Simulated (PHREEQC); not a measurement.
Part of a PHREEQC output (ion-association model, phreeqc.dat) (species under 1e-09 mol/kgw left out):

```
Initial solution 1.

-----------------------------Solution composition------------------------------

	Elements           Molality       Moles

	Ba                2.000e-05   2.000e-05
	Ca                7.430e-03   7.430e-03
	Cl                1.970e-02   1.970e-02
	K                 4.590e-03   4.590e-03
	Mg                6.520e-04   6.520e-04
	Mn(2)             1.640e-03   1.640e-03
	Na                5.410e-02   5.410e-02
	S(6)              2.840e-02   2.840e-02
	Zn                1.930e-05   1.930e-05

----------------------------Description of solution----------------------------

                                       pH  =   3.660
                                       pe  =  13.000
    Specific Conductance (µS/cm,  25°C)  = 6804
                        Density (g/cm³)  =   1.00162
                               Volume (L)  =   1.00363
                        Activity of water  =   0.998
                 Ionic strength (mol/kgw)  =   9.593e-02
                       Mass of water (kg)  =   1.000e+00
                 Total alkalinity (eq/kg)  =  -4.967e-04
                       Temperature (°C)  =  25.00
                  Electrical balance (eq)  =   2.209e-03
 Percent error, 100*(Cat-|An|)/(Cat+|An|)  =   1.63
                               Iterations  =   6
                                  Total H  = 1.110129e+02
                                  Total O  = 5.561982e+01

----------------------------Distribution of species----------------------------

                                               Log       Log       Log    mole V
   Species          Molality    Activity  Molality  Activity     Gamma  cm³/mol

   H+              2.645e-04   2.188e-04    -3.578    -3.660    -0.082      0.00
   H2O             5.551e+01   9.981e-01     1.744    -0.001     0.000     18.07
Ba            2.000e-05
   BaSO4           1.203e-05   1.229e-05    -4.920    -4.910     0.010     (0)
   Ba+2            7.974e-06   2.933e-06    -5.098    -5.533    -0.434    -12.01
Ca            7.430e-03
   Ca+2            4.714e-03   1.864e-03    -2.327    -2.730    -0.403    -17.45
   CaSO4           2.711e-03   2.772e-03    -2.567    -2.557     0.010      7.50
   CaHSO4+         5.087e-06   3.986e-06    -5.294    -5.399    -0.106     (0)
Cl            1.970e-02
   Cl-             1.967e-02   1.514e-02    -1.706    -1.820    -0.114     18.33
   MnCl+           3.216e-05   2.527e-05    -4.493    -4.597    -0.105     -2.93
   ZnCl+           2.058e-07   1.589e-07    -6.687    -6.799    -0.112    -14.06
   MnCl2           1.633e-07   1.670e-07    -6.787    -6.777     0.010     85.89
   ZnCl2           2.463e-09   2.519e-09    -8.608    -8.599     0.010    102.03
K             4.590e-03
   K+              4.342e-03   3.332e-03    -2.362    -2.477    -0.115      9.24
   KSO4-           2.476e-04   1.958e-04    -3.606    -3.708    -0.102     34.37
Mg            6.520e-04
   Mg+2            3.645e-04   1.499e-04    -3.438    -3.824    -0.386    -21.15
   MgSO4           2.875e-04   2.939e-04    -3.541    -3.532     0.010      5.84
Mn(2)         1.640e-03
   Mn+2            1.011e-03   4.098e-04    -2.995    -3.387    -0.392    -18.19
   MnSO4           5.962e-04   6.095e-04    -3.225    -3.215     0.010     22.54
   MnCl+           3.216e-05   2.527e-05    -4.493    -4.597    -0.105     -2.93
   MnCl2           1.633e-07   1.670e-07    -6.787    -6.777     0.010     85.89
Na            5.410e-02
   Na+             5.193e-02   4.090e-02    -1.285    -1.388    -0.104     -1.10
   NaSO4-          2.168e-03   1.714e-03    -2.664    -2.766    -0.102     16.25
S(6)          2.840e-02
   SO4-2           2.213e-02   8.364e-03    -1.655    -2.078    -0.423     15.56
   CaSO4           2.711e-03   2.772e-03    -2.567    -2.557     0.010      7.50
   NaSO4-          2.168e-03   1.714e-03    -2.664    -2.766    -0.102     16.25
   MnSO4           5.962e-04   6.095e-04    -3.225    -3.215     0.010     22.54
   MgSO4           2.875e-04   2.939e-04    -3.541    -3.532     0.010      5.84
   KSO4-           2.476e-04   1.958e-04    -3.606    -3.708    -0.102     34.37
   HSO4-           2.271e-04   1.779e-04    -3.644    -3.750    -0.106     40.53
   BaSO4           1.203e-05   1.229e-05    -4.920    -4.910     0.010     (0)
   ZnSO4           7.481e-06   7.648e-06    -5.126    -5.116     0.010     21.71
   CaHSO4+         5.087e-06   3.986e-06    -5.294    -5.399    -0.106     (0)
   Zn(SO4)2-2      1.379e-06   5.200e-07    -5.860    -6.284    -0.424    -11.38
Zn            1.930e-05
   Zn+2            1.023e-05   3.900e-06    -4.990    -5.409    -0.419    -24.69
   ZnSO4           7.481e-06   7.648e-06    -5.126    -5.116     0.010     21.71
   Zn(SO4)2-2      1.379e-06   5.200e-07    -5.860    -6.284    -0.424    -11.38
   ZnCl+           2.058e-07   1.589e-07    -6.687    -6.799    -0.112    -14.06
   ZnCl2           2.463e-09   2.519e-09    -8.608    -8.599     0.010    102.03

------------------------------Saturation indices-------------------------------

  Phase               SI** log IAP   log K(298 K,   1 atm)

  Barite            2.23     -7.61   -9.84  BaSO4
  Gypsum           -0.23     -4.81   -4.58  CaSO4:2H2O
  H2(g)           -33.37    -36.47   -3.10  H2
  H2O(g)           -1.50     -0.00    1.50  H2O
  Halite           -4.78     -3.21    1.57  NaCl
  Hausmannite     -15.92     45.11   61.03  Mn3O4
  Manganite        -4.75     20.59   25.34  MnOOH
  O2(g)           -16.55    -19.44   -2.89  O2
  Pyrochroite     -11.27      3.93   15.20  Mn(OH)2
  Pyrolusite       -4.13     37.25   41.38  MnO2:H2O
  Sylvite          -5.20     -4.30    0.90  KCl
  Zn(OH)2(e)       -9.59      1.91   11.50  Zn(OH)2

**For a gas, SI = log10(fugacity). Fugacity = pressure * phi / 1 atm.
  For ideal gases, phi = 1.
```

Problem. What share of the Ba does its main species hold, and what mean charge does dissolved Ba carry?

Solution. BaSO4 holds 60 % of the Ba; over all its species the charge per Ba is 0.80.

Precipitation was switched off in this run. Examples of supersaturated solids here: Barite. Others may be too. Species that the database lacks are ignored. Rows of some solids may be left out of the saturation table.
